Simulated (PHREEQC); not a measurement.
Part of a PHREEQC output (ion-association model, wateq4f.dat) (species under 1e-09 mol/kgw left out):

```
Initial solution 1.

-----------------------------Solution composition------------------------------

	Elements           Molality       Moles

	Cl                2.180e-03   2.180e-03
	Na                1.243e-03   1.243e-03
	Ni                4.900e-04   4.900e-04
	P                 4.300e-05   4.300e-05

----------------------------Description of solution----------------------------

                                       pH  =   5.767      Charge balance
                                       pe  =   4.000
                        Activity of water  =   1.000
                 Ionic strength (mol/kgw)  =   2.712e-03
                       Mass of water (kg)  =   1.000e+00
                 Total alkalinity (eq/kg)  =  -8.141e-19
                       Temperature (°C)  =  25.00
                  Electrical balance (eq)  =   9.508e-18
 Percent error, 100*(Cat-|An|)/(Cat+|An|)  =   0.00
                               Iterations  =   7
                                  Total H  = 1.110125e+02
                                  Total O  = 5.550639e+01

----------------------------Distribution of species----------------------------

                                               Log       Log       Log    mole V
   Species          Molality    Activity  Molality  Activity     Gamma  cm³/mol

   H+              1.804e-06   1.711e-06    -5.744    -5.767    -0.023      0.00
   OH-             6.197e-09   5.850e-09    -8.208    -8.233    -0.025     (0)
   H2O             5.551e+01   9.999e-01     1.744    -0.000     0.000     18.07
Cl            2.180e-03
   Cl-             2.178e-03   2.056e-03    -2.662    -2.687    -0.025     (0)
   NiCl+           2.122e-06   2.004e-06    -5.673    -5.698    -0.025     (0)
   NiCl2           1.495e-08   1.496e-08    -7.825    -7.825     0.000     (0)
Na            1.243e-03
   Na+             1.243e-03   1.174e-03    -2.906    -2.930    -0.025     (0)
   NaHPO4-         3.424e-09   3.238e-09    -8.465    -8.490    -0.024     (0)
Ni            4.900e-04
   Ni+2            4.878e-04   3.881e-04    -3.312    -3.411    -0.099     (0)
   NiCl+           2.122e-06   2.004e-06    -5.673    -5.698    -0.025     (0)
   NiOH+           3.315e-08   3.130e-08    -7.480    -7.504    -0.025     (0)
   NiCl2           1.495e-08   1.496e-08    -7.825    -7.825     0.000     (0)
P             4.300e-05
   H2PO4-          4.122e-05   3.897e-05    -4.385    -4.409    -0.024     (0)
   HPO4-2          1.771e-06   1.414e-06    -5.752    -5.850    -0.098     (0)
   H3PO4           9.812e-09   9.819e-09    -8.008    -8.008     0.000     (0)
   NaHPO4-         3.424e-09   3.238e-09    -8.465    -8.490    -0.024     (0)

------------------------------Saturation indices-------------------------------

  Phase               SI** log IAP   log K(298 K,   1 atm)

  Bunsenite        -4.33      8.12   12.45  NiO
  H2(g)           -19.53    -22.68   -3.15  H2
  H2O(g)           -1.51     -0.00    1.51  H2O
  Halite           -7.20     -5.62    1.58  NaCl
  Ni(OH)2          -2.68      8.12   10.80  Ni(OH)2
  Ni3(PO4)2        -3.79    -35.09  -31.30  Ni3(PO4)2
  O2(g)           -44.12    -47.01   -2.89  O2

**For a gas, SI = log10(fugacity). Fugacity = pressure * phi / 1 atm.
  For ideal gases, phi = 1.
```

**Question.** What share of the P does its main species hold, and what mean charge does dissolved P carry?

**Answer.** H2PO4- holds 96 % of the P; over all its species the charge per P is -1.04.

Precipitation was switched off in this run. H3PO4, which wateq4f.dat lacks, is added to it with the constant of phreeqc.dat. The database has no phosphate complexes of Ni. Rows of some solids may be left out of the saturation table. The pe isn't typed and stays at its default of 4, so the indices of metals, sulfur and redox gases mean little.
